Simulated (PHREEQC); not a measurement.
PHREEQC input (ion-association model, phreeqc.dat):

```
SOLUTION 1
  temp 80
  units mol/kgw
  pH 7 charge
  N(5) 0.24
  Mg 0.12
  S(6) 0.013
  Na 0.026
END
```

Output (species under 1e-12 mol/kgw left out):

```
Initial solution 1.

-----------------------------Solution composition------------------------------

	Elements           Molality       Moles

	Mg                1.200e-01   1.200e-01
	N(5)              2.400e-01   2.400e-01
	Na                2.600e-02   2.600e-02
	S(6)              1.300e-02   1.300e-02

----------------------------Description of solution----------------------------

                                       pH  =   5.599      Charge balance
                                       pe  =   4.000
    Specific Conductance (µS/cm,  80°C)  = 48880
                        Density (g/cm³)  =   0.98555
                               Volume (L)  =   1.03459
                        Activity of water  =   0.993
                 Ionic strength (mol/kgw)  =   3.571e-01
                       Mass of water (kg)  =   1.000e+00
                 Total alkalinity (eq/kg)  =  -6.634e-18
                       Temperature (°C)  =  80.00
                  Electrical balance (eq)  =  -1.105e-14
 Percent error, 100*(Cat-|An|)/(Cat+|An|)  =  -0.00
                               Iterations  =   9
                                  Total H  = 1.110124e+02
                                  Total O  = 5.627822e+01

----------------------------Distribution of species----------------------------

                                               Log       Log       Log    mole V
   Species          Molality    Activity  Molality  Activity     Gamma  cm³/mol

   H+              3.328e-06   2.518e-06    -5.478    -5.599    -0.121      0.00
   OH-             1.611e-07   1.017e-07    -6.793    -6.993    -0.200     -3.36
   H2O             5.551e+01   9.934e-01     1.744    -0.003     0.000     18.54
Mg            1.200e-01
   Mg+2            1.096e-01   2.914e-02    -0.960    -1.535    -0.575    -22.40
   MgSO4           1.044e-02   1.133e-02    -1.981    -1.946     0.036      7.00
   MgOH+           3.882e-06   2.764e-06    -5.411    -5.558    -0.148     (0)
N(5)          2.400e-01
   NO3-            2.400e-01   1.471e-01    -0.620    -0.832    -0.212     32.81
Na            2.600e-02
   Na+             2.591e-02   1.802e-02    -1.587    -1.744    -0.158      0.72
   NaSO4-          8.852e-05   6.079e-05    -4.053    -4.216    -0.163     15.38
S(6)          1.300e-02
   MgSO4           1.044e-02   1.133e-02    -1.981    -1.946     0.036      7.00
   SO4-2           2.475e-03   5.015e-04    -2.606    -3.300    -0.693     18.61
   NaSO4-          8.852e-05   6.079e-05    -4.053    -4.216    -0.163     15.38
   HSO4-           7.148e-07   5.032e-07    -6.146    -6.298    -0.152     42.11

------------------------------Saturation indices-------------------------------

  Phase               SI** log IAP   log K(353 K,   1 atm)

  H2(g)           -19.42    -22.55   -3.13  H2
  H2O(g)           -0.34     -0.00    0.33  H2O
  O2(g)           -29.20    -32.30   -3.11  O2

**For a gas, SI = log10(fugacity). Fugacity = pressure * phi / 1 atm.
  For ideal gases, phi = 1.
```

No solid was allowed to form. At this temperature some constants are extrapolated from 25 °C, and those without enthalpy data are left unchanged. Rows of some solids may be left out of the saturation table. The pe isn't typed and stays at its default of 4, so the indices of metals, sulfur and redox gases mean little. Solids whose constants lack an enthalpy keep their 25 °C log K in the table.
